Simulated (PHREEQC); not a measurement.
PHREEQC input (Pitzer model, pitzer.dat):

```
SOLUTION 1
  temp 20
  units mol/kgw
  pH 7 charge
  Cl 1.56
  Mg 0.66
  B 0.172
  Na 0.326
END
```

Output (species under 1e-08 mol/kgw left out):

```
Initial solution 1.

-----------------------------Solution composition------------------------------

	Elements           Molality       Moles

	B                 1.720e-01   1.720e-01
	Cl                1.560e+00   1.560e+00
	Mg                6.600e-01   6.600e-01
	Na                3.260e-01   3.260e-01

----------------------------Description of solution----------------------------

                                       pH  =   8.106      Charge balance
                                       pe  =   4.000
    Specific Conductance (µS/cm,  20°C)  = 77262
                        Density (g/cm³)  =   1.06653
                               Volume (L)  =   1.02200
                        Activity of water  =   0.953
                 Ionic strength (mol/kgw)  =   2.237e+00
                       Mass of water (kg)  =   1.000e+00
                 Total alkalinity (eq/kg)  =   8.600e-02
                       Temperature (°C)  =  20.00
                  Electrical balance (eq)  =   1.483e-11
 Percent error, 100*(Cat-|An|)/(Cat+|An|)  =   0.00
                               Iterations  =  22
                         Gamma iterations  =   5
                      Osmotic coefficient  =   1.01781
                         Density of water  =   0.99820
                                  Total H  = 1.115092e+02
                                  Total O  = 5.605562e+01

----------------------------Distribution of species----------------------------

                                                    MacInnes  MacInnes
                                MacInnes       Log       Log       Log    mole V
   Species          Molality    Activity  Molality  Activity     Gamma  cm³/mol

   OH-             3.911e-06   8.333e-07    -5.408    -6.079    -0.672     -0.57
   H2O             5.551e+01   9.526e-01     1.744    -0.021     0.000     18.05
B             1.720e-01
   B(OH)3          6.001e-02   7.464e-02    -1.222    -1.127     0.095     38.83
   MgB(OH)4+       3.773e-02   3.499e-02    -1.423    -1.456    -0.033     (0)
   B(OH)4-         2.844e-02   5.241e-03    -1.546    -2.281    -0.735     (0)
   B4O5(OH)4-2     6.781e-03   4.307e-05    -2.169    -4.366    -2.197     (0)
   B3O3(OH)4-      6.231e-03   1.736e-03    -2.205    -2.760    -0.555     (0)
Cl            1.560e+00
   Cl-             1.560e+00   8.844e-01     0.193    -0.053    -0.246     19.18
Mg            6.600e-01
   Mg+2            6.222e-01   2.664e-01    -0.206    -0.574    -0.368    -19.38
   MgB(OH)4+       3.773e-02   3.499e-02    -1.423    -1.456    -0.033     (0)
   MgOH+           3.027e-05   3.230e-05    -4.519    -4.491     0.028     (0)
Na            3.260e-01
   Na+             3.260e-01   2.839e-01    -0.487    -0.547    -0.060      0.04

------------------------------Saturation indices-------------------------------

  Phase               SI** log IAP   log K(293 K,   1 atm)

  Bischofite       -5.46     -0.81    4.65  MgCl2:6H2O
  Borax            -1.96     10.51   12.46  Na2(B4O5(OH)4):8H2O
  Boric_acid,s     -1.10     -1.13   -0.03  B(OH)3
  Brucite          -1.79    -12.73  -10.94  Mg(OH)2
  H2O(g)           -1.65     -0.02    1.63  H2O
  Halite           -2.17     -0.60    1.57  NaCl
  MgCl2_2H2O      -15.70     -0.72   14.98  MgCl2:2H2O
  MgCl2_4H2O       -7.84     -0.77    7.08  MgCl2:4H2O
  NaB5O8:5H2O      -3.93      1.97    5.89  NaB5O8:5H2O
  NaBO2:4H2O       -3.20      6.37    9.57  NaBO2:4H2O

**For a gas, SI = log10(fugacity). Fugacity = pressure * phi / 1 atm.
  For ideal gases, phi = 1.
```

This is a speciation only: nothing precipitates in the calculation. In brines, pH and single-ion activities rest on the MacInnes convention. Rows of some solids may be left out of the saturation table. The pe isn't typed and stays at its default of 4, so the indices of metals, sulfur and redox gases mean little. The printed conductance leaves out ions that have no diffusion coefficient in the database.
